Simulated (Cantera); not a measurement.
Mixture: CH4 : O2 : N2 = 1 : 2.41 : 9.06 (molar parts), equivalence ratio 0.83, at 14300 Torr, adiabatic and at constant pressure. Ignition delay is the time to a rise of 400 K.

Model: GRI-Mech 3.0 (53 species, 325 reactions), integrated in Cantera. The pressure lies above the range GRI-Mech 3.0 was tuned for (to about 10 atm).

### Question
At T0 = 1250 K, what is the delay, and which 8 reactions control it most (d ln τ / d ln k, from doubling and halving each rate constant)?

### Answer
The delay is 1.20 ms.
```json
[
 {"reaction": "2 CH3 (+M) <=> C2H6 (+M)", "d ln τ / d ln k": "0.56", "faster rate": "lengthens it"},
 {"reaction": "CH3 + HO2 <=> CH3O + OH", "d ln τ / d ln k": "-0.50", "faster rate": "shortens it"},
 {"reaction": "CH3 + O2 <=> CH3O + O", "d ln τ / d ln k": "-0.33", "faster rate": "shortens it"},
 {"reaction": "CH2O + O2 <=> HCO + HO2", "d ln τ / d ln k": "-0.32", "faster rate": "shortens it"},
 {"reaction": "CH3 + O2 <=> CH2O + OH", "d ln τ / d ln k": "-0.26", "faster rate": "shortens it"},
 {"reaction": "CH4 + H <=> CH3 + H2", "d ln τ / d ln k": "0.21", "faster rate": "lengthens it"},
 {"reaction": "2 HO2 <=> H2O2 + O2", "d ln τ / d ln k": "0.18", "faster rate": "lengthens it"},
 {"reaction": "CH2O + CH3 <=> CH4 + HCO", "d ln τ / d ln k": "-0.13", "faster rate": "shortens it"}
]
```
